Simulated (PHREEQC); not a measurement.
Synthetic water in mmol/kgw, 65 °C, pH 2.54, pe 12.9:

```
constituent  mmol/kgw
-----------  --------
Na               2.95
K               0.157
Ca              0.835
Mg               1.04
Cl               1.72
S(6)              5.6
Sr            0.00306
Zn            0.00135
Ba               0.02
```

Cl is adjusted to close the charge balance.
Valence states are taken as typed.

All values are PHREEQC results (ion-association model, phreeqc.dat), not measurements.

This is a speciation only: nothing precipitates in the calculation.

Question: Predict the ionic strength.

Answer: ionic strength 0.0133 mol/kgw.

Question: In which forms is Ba present?

Answer: Ba+2 63 %, BaSO4 37 % of the Ba.

Examples of supersaturated solids here: Barite. Others may be too. Complexes and solids missing from the database can't appear. Constants without temperature data keep their 25 °C values here.
